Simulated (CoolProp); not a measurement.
R1234yf at 268.22 K and 0.127 MPa is throttled through a valve to 0.0516 MPa with no heat exchange. Each further row changes one setting.

Model: reference Helmholtz-energy equation of state, Lemmon 2022, in CoolProp.

| case | temperature change (K) | final density (kg/m³) |
|---|---|---|
| as stated | (withheld) | (withheld) |
| outlet pressure 0.0155 MPa | (withheld) | (withheld) |
| outlet pressure 0.0671 MPa | (withheld) | (withheld) |

Problem. Complete the blanks.

Solution. 
- as stated, temperature change (K): -2.0
- as stated, final density (kg/m³): 2.70
- outlet pressure 0.0155 MPa, temperature change (K): -2.9
- outlet pressure 0.0155 MPa, final density (kg/m³): 0.805
- outlet pressure 0.0671 MPa, temperature change (K): -1.6
- outlet pressure 0.0671 MPa, final density (kg/m³): 3.53
